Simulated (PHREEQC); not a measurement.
Make-up at 25 °C: 0.0039 mol/kgw (NH4)2HPO4 and 0.0077 mol/kgw (CH3)4NCl. Closed to the air; pH follows from the charge balance.

The numbers come from PHREEQC with the ion-association model, wateq4f.dat.

Each row changes one thing in this solution. No solid was allowed to form.

```
case                                        pH  ionic strength (mol/kgw)
----------------------------------------  ----  ------------------------
as made                                   8.01                    0.0186
temperature from 25 to 30 °C              7.92                    0.0185
(NH4)2HPO4 from 0.0039 to 0.039 mol/kgw   7.95                     0.119
temperature from 25 to 5 °C                  ?                         ?
temperature from 25 to 60 °C              7.47                    0.0176
(CH3)4NCl from 0.0077 to 0.00077 mol/kgw  8.02                    0.0117
diluted 10-fold with water                8.04                   0.00185
(NH4)2HPO4 left out                       7.00                   0.00770
(CH3)4NCl from 0.0077 to 0.0116 mol/kgw      ?                    0.0226
```

**Question.** What belongs in the gaps?

**Answer.** 
- temperature from 25 to 5 °C, pH: 8.37
- temperature from 25 to 5 °C, ionic strength (mol/kgw): 0.0190
- (CH3)4NCl from 0.0077 to 0.0116 mol/kgw, pH: 8.00

Complexes and solids missing from the database can't appear. (CH3)4N+ isn't in the database: it is added as a free cation with an ion size of 4 Å. H3PO4, which wateq4f.dat lacks, is added to it with the constant of phreeqc.dat. At this temperature some constants are extrapolated from 25 °C, and those without enthalpy data are left unchanged.
